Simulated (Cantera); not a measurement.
Cantera run:

```python
import numpy as np
import cantera as ct

gas_names = """
    Br Br2 H HBr H2 Si SiBr SiBr2 SiBr3 SiBr4 SiH SiHBr3 SiH2 SiH2Br2 SiH3 SiH3Br SiH4 Si2 Si3
""".split()
cond_names = """
    Br2(cr) Br2(L) Si(cr) Si(L)
""".split()


# ... load() reads the species with a 1 bar reference pressure and builds the phases ...
atoms = {
    'Si': {'Si': 1},
    'HBr': {'H': 1, 'Br': 1},
}
top_T = {}  # K; cautious upper limits of use, not melting points


# ... equilibrate(T, P, feed) seeds the gas with the atoms and calls Mixture.equilibrate('TP', solver="vcs", rtol=1e-11, max_steps=5000) ...
results = []
feed = {'Si': 1, 'HBr': 2}  # mol
P = 10000  # Pa
for T in [848, 873, 898, 923, 948, 973, 998, 1023, 1048, 1073, 1098, 1123, 1148, 1173]:
    mix = equilibrate(T, P, feed)
    results.append((T, P, feed, dict(zip(mix.species_names, mix.species_moles))))

top = {s: max(r[3][s] / sum(r[3][g] for g in gas_names) for r in results) for s in gas_names}
cols = sorted((s for s in top if top[s] > 0.0001), key=lambda s: -top[s])[:8]
seen = [c for c in cond_names if any(r[3].get(c, 0) > 1e-12 for r in results)]
print("log10 of partial pressures in bar; condensed amounts in mol")
print(f"{'T/K':>10s}" + "".join(f"{s[:9]:>10s}" for s in cols + seen))
for T, P, feed, n in results:
    ng = sum(n[g] for g in gas_names)
    print(f"{T:10.4g}" + "".join(f"{np.log10(max(n[s] / ng * P / 1e5, 1e-99)):10.3f}" for s in cols)
          + "".join(f"{n.get(c, 0):10.4g}" for c in seen))
```

It prints:

```
log10 of partial pressures in bar; condensed amounts in mol
       T/K        H2     SiBr4       HBr     SiBr2    SiHBr3     SiBr3   SiH2Br2    Si(cr)
       848    -1.185    -1.498    -2.965    -4.915    -2.761    -4.702    -4.353    0.4971
       873    -1.186    -1.500    -2.852    -4.649    -2.753    -4.513    -4.336     0.498
       898    -1.188    -1.502    -2.746    -4.398    -2.747    -4.336    -4.320    0.4992
       923    -1.191    -1.505    -2.646    -4.162    -2.742    -4.169    -4.307    0.5005
       948    -1.193    -1.509    -2.552    -3.939    -2.738    -4.011    -4.295    0.5021
       973    -1.196    -1.513    -2.463    -3.728    -2.736    -3.862    -4.285    0.5037
       998    -1.200    -1.518    -2.380    -3.529    -2.734    -3.722    -4.277    0.5054
      1023    -1.204    -1.524    -2.301    -3.340    -2.735    -3.590    -4.270    0.5071
      1048    -1.209    -1.532    -2.228    -3.162    -2.737    -3.466    -4.266    0.5086
      1073    -1.215    -1.542    -2.158    -2.993    -2.741    -3.349    -4.264    0.5097
      1098    -1.221    -1.553    -2.093    -2.833    -2.747    -3.239    -4.265    0.5102
      1123    -1.229    -1.568    -2.033    -2.682    -2.756    -3.137    -4.268    0.5098
      1148    -1.237    -1.585    -1.977    -2.540    -2.768    -3.043    -4.274    0.5081
      1173    -1.247    -1.607    -1.925    -2.407    -2.784    -2.956    -4.284    0.5048
```

Method: chemical equilibrium by Gibbs-energy minimisation in Cantera with the NASA 1993 tables (ideal gas, pure condensed phases). The tables' values for SiBr3 are old estimates; treat these amounts as uncertain.
